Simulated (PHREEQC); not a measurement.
Part of a PHREEQC output (ion-association model, wateq4f.dat) (species under 1e-09 mol/kgw left out):

```
Initial solution 1.

-----------------------------Solution composition------------------------------

	Elements           Molality       Moles

	Br                1.380e-03   1.380e-03
	Ca                6.900e-04   6.900e-04
	K                 1.900e-02   1.900e-02
	N(5)              7.900e-02   7.900e-02
	S(6)              1.900e-02   1.900e-02

----------------------------Description of solution----------------------------

                                       pH  =   1.167      Charge balance
                                       pe  =   4.000
                        Activity of water  =   0.997
                 Ionic strength (mol/kgw)  =   1.075e-01
                       Mass of water (kg)  =   1.000e+00
                 Total alkalinity (eq/kg)  =  -9.800e-02
                       Temperature (°C)  =  35.00
                  Electrical balance (eq)  =  -4.198e-16
 Percent error, 100*(Cat-|An|)/(Cat+|An|)  =  -0.00
                               Iterations  =   9
                                  Total H  = 1.111104e+02
                                  Total O  = 5.581922e+01

----------------------------Distribution of species----------------------------

                                               Log       Log       Log    mole V
   Species          Molality    Activity  Molality  Activity     Gamma  cm³/mol

   H+              8.311e-02   6.814e-02    -1.080    -1.167    -0.086      0.00
   H2O             5.551e+01   9.966e-01     1.744    -0.001     0.000     18.12
Br            1.380e-03
   Br-             1.380e-03   1.068e-03    -2.860    -2.972    -0.111     (0)
Ca            6.900e-04
   Ca+2            5.863e-04   2.208e-04    -3.232    -3.656    -0.424     (0)
   CaSO4           6.459e-05   6.621e-05    -4.190    -4.179     0.011     (0)
   CaHSO4+         3.915e-05   3.029e-05    -4.407    -4.519    -0.111     (0)
K             1.900e-02
   K+              1.879e-02   1.419e-02    -1.726    -1.848    -0.122     (0)
   KSO4-           2.076e-04   1.621e-04    -3.683    -3.790    -0.107     (0)
N(5)          7.900e-02
   NO3-            7.900e-02   5.876e-02    -1.102    -1.231    -0.129     (0)
S(6)          1.900e-02
   HSO4-           1.485e-02   1.141e-02    -1.828    -1.943    -0.114     (0)
   SO4-2           3.836e-03   1.373e-03    -2.416    -2.862    -0.446     (0)
   KSO4-           2.076e-04   1.621e-04    -3.683    -3.790    -0.107     (0)
   CaSO4           6.459e-05   6.621e-05    -4.190    -4.179     0.011     (0)
   CaHSO4+         3.915e-05   3.029e-05    -4.407    -4.519    -0.111     (0)

------------------------------Saturation indices-------------------------------

  Phase               SI** log IAP   log K(308 K,   1 atm)

  Gypsum           -1.93     -6.52   -4.59  CaSO4:2H2O
  H2(g)           -10.33    -13.53   -3.19  H2
  H2O(g)           -1.26     -0.00    1.26  H2O
  O2(g)           -59.25    -62.21   -2.96  O2
  Portlandite     -23.39     -1.33   22.06  Ca(OH)2

**For a gas, SI = log10(fugacity). Fugacity = pressure * phi / 1 atm.
  For ideal gases, phi = 1.
```

Question: What share of the S does its main species hold, and what mean charge does dissolved S carry?

Answer: HSO4- holds 78 % of the S; over all its species the charge per S is -1.19.

Precipitation was switched off in this run. Rows of some solids may be left out of the saturation table. The pe isn't typed and stays at its default of 4, so the indices of metals, sulfur and redox gases mean little. Solids whose constants lack an enthalpy keep their 25 °C log K in the table.
